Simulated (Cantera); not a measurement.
Predominance diagram of Cu at 1025 K against the partial pressures of O2 and H2O (log10, bar). Source: NASA polynomial tables (part measured, part estimated), evaluated in Cantera. Candidates: Cu(s), CuO(s), Cu(OH)2(s), Cu2O(s). Only these pure phases compete in this equilibrium. 

Problem. Which phase is stable at these pairs, and which metal-bearing vapour leads over it? (-1.6, -4.1); (-33, -17.6); (-1.6, -8.1); (-25.2, -19); (-17.3, -9.5); (-6.8, -1.4); (-4.2, -13.6)

Solution. 
| log p(O2) | log p(H2O) | phase | chief vapour | log p (bar) |
|---|---|---|---|---|
| -1.6 | -4.1 | CuO(s) | Cu | -12.9 |
| -33 | -17.6 | Cu(s) | Cu | -10.4 |
| -1.6 | -8.1 | CuO(s) | Cu | -12.9 |
| -25.2 | -19 | Cu(s) | Cu | -10.4 |
| -17.3 | -9.5 | Cu(s) | Cu | -10.4 |
| -6.8 | -1.4 | Cu2O(s) | Cu | -11.1 |
| -4.2 | -13.6 | Cu2O(s) | Cu | -11.7 |
